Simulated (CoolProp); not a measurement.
A single-stage vapour-compression cycle with the fluid: evaporating at 278.15 K (dew point), condensing at 332.15 K (bubble point), superheat 2 K, subcooling 0 K, compressor efficiency 0.8, no pressure losses. The same conditions are run with several fluids, on thermodynamics alone (safety and materials aside).

Model: reference Helmholtz-energy equation of state of each fluid (R227EA: Lemmon 2016; R115: Lemmon 2016; R245ca: Zhou 2016; R365MFC: Lemmon 2016; diethyl ether: Thol 2014; sulfur dioxide: Gao 2016), in CoolProp.

| fluid | cooling COP | pressure ratio | discharge temperature (K) | refrigerating effect (kJ/kg) | volumetric capacity (kJ/m³) |
|---|---|---|---|---|---|
| R227EA | (withheld) | (withheld) | 332.1 | (withheld) | 1090 |
| R115 | 2.16 | 3.92 | 332.8 | 45.1 | (withheld) |
| R245ca | 3.19 | 7.38 | 334.6 | 142 | (withheld) |
| R365MFC | 3.14 | 8.09 | 332.1 | 131 | 199 |
| diethyl ether | 3.24 | 7.22 | 333.5 | 258 | 261 |
| sulfur dioxide | 3.35 | (withheld) | 424.3 | 301 | (withheld) |

### Question
Some entries are withheld; supply them.

### Answer

- R227EA, cooling COP: 2.46
- R227EA, pressure ratio: 4.89
- R227EA, refrigerating effect (kJ/kg): 58.3
- R115, volumetric capacity (kJ/m³): 1770
- R245ca, volumetric capacity (kJ/m³): 360
- sulfur dioxide, pressure ratio: 5.65
- sulfur dioxide, volumetric capacity (kJ/m³): 1640

The compression ends wet for: R227EA; R365MFC.
